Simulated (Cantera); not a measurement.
Charge: 1 mol SiCl₄, a varied amount of C₂H₄, 1.7 mol H₂, 1.8 mol HCl, held at 4.20 mbar.

These are equilibrium values from Cantera (NASA tables, ideal gas, pure condensed phases), not measurements of a reactor. Candidate condensed phases: C, C₆H₆, C₇H₈, C₈H₁₈, Si, SiC; 109 gas species. The tables' values for SiCl₃ are old estimates. The numbers say what is thermodynamically allowed, not how fast it happens.

Stable condensed phases, one row left out:

```
T in °C \ n(C₂H₄) in mol
         0.028 0.047 0.078  0.13  0.21  0.35  0.58  0.97
   1077      A     A     A     A     B     B     B     B
   1027      A     A     A     A     B     B     B     B
    977      A     A     A     A     B     B     B     B
    927      A     A     A     B     B     B     B     B
    827      B     B     B     B     B     B     B     B
    777      C     C     C     C     C     B     B     B
    727      C     C     C     C     C     C     C     C
    677      C     C     C     C     C     C     C     C
```

A: SiC; B: C + SiC; C: C.

Give the row for 877 °C.

0.028: SiC; 0.047: SiC; 0.078: C + SiC; 0.13: C + SiC; 0.21: C + SiC; 0.35: C + SiC; 0.58: C + SiC; 0.97: C + SiC.
